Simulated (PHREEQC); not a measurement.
Synthetic water in mmol/kgw, 25 °C, pH 7.48: Na 93.1; K 28.4; Ca 2.18; Mg 2.87; Cl 102; S(6) 17.4; Alkalinity (meq/kgw) 0.000417; Li 1.69; Ba 0.02; Sr 0.387.

Cl is adjusted to close the charge balance.
Valence states are taken as typed.

All values are PHREEQC results (Pitzer model, pitzer.dat), not measurements.

```
Item                         Result
--------------------  -------------
ionic strength        0.157 mol/kgw
specific conductance    13800 µS/cm
density                 1.003 g/cm³
osmotic coefficient           0.895
```

```json
[
 {"species": "Cl-", "molality": "0.0993", "activity": "0.0730", "log γ": "-0.134"},
 {"species": "Na+", "molality": "0.0931", "activity": "0.0698", "log γ": "-0.125"},
 {"species": "K+", "molality": "0.0284", "activity": "0.0209", "log γ": "-0.133"},
 {"species": "SO4-2", "molality": "0.0174", "activity": "0.00434", "log γ": "-0.603"},
 {"species": "Mg+2", "molality": "0.00287", "activity": "0.000832", "log γ": "-0.538"},
 {"species": "Ca+2", "molality": "0.00218", "activity": "0.000567", "log γ": "-0.585"},
 {"species": "Li+", "molality": "0.00169", "activity": "0.00130", "log γ": "-0.113"},
 {"species": "Sr+2", "molality": "0.000387", "activity": "0.000103", "log γ": "-0.573"},
 {"species": "Ba+2", "molality": "2.00e-5", "activity": "5.38e-6", "log γ": "-0.570"},
 {"species": "OH-", "molality": "4.24e-7", "activity": "3.05e-7", "log γ": "-0.143"},
 {"species": "MgOH+", "molality": "4.65e-8", "activity": "3.89e-8", "log γ": "-0.078"},
 {"species": "H+", "molality": "4.37e-8", "activity": "3.31e-8", "log γ": "-0.121"},
 {"species": "HSO4-", "molality": "1.86e-8", "activity": "1.37e-8", "log γ": "-0.133"},
 {"species": "HCO3-", "molality": "9.20e-9", "activity": "7.35e-9", "log γ": "-0.097"}
]
```

This is a speciation only: nothing precipitates in the calculation. The solution is supersaturated, for example in Barite, Celestite, so a real one may precipitate; this is no full list. Complexes and solids missing from the database can't appear.
